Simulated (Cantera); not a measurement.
Predominance diagram of Ba at 1352 °C against the partial pressures of O2 and F2 (log10, bar). Standard-state values (1 bar) from the NASA 1993 polynomials, evaluated with Cantera. Candidates: Ba(l), BaF2(s), BaO(s). Only these pure phases compete in this equilibrium. Not in the tables: the peroxide, oxide halides.

Task: Which phase is stable at these pairs, and which metal-bearing vapour leads over it? (-4, -21); (-3.3, -4.5); (-2.1, -13.7); (-4, -0.8); (1, -11.8); (-10.8, -2.7); (-5.2, -0.8)

Result: 
```
log p(O2)  log p(F2)    phase  chief vapour  log p (bar)
---------  ---------  -------  ------------  -----------
-4               -21   BaO(s)          BaF2         -4.7
-3.3            -4.5  BaF2(s)          BaF2         -3.6
-2.1           -13.7  BaF2(s)          BaF2         -3.6
-4              -0.8  BaF2(s)          BaF2         -3.6
1              -11.8  BaF2(s)          BaF2         -3.6
-10.8           -2.7  BaF2(s)          BaF2         -3.6
-5.2            -0.8  BaF2(s)          BaF2         -3.6
```
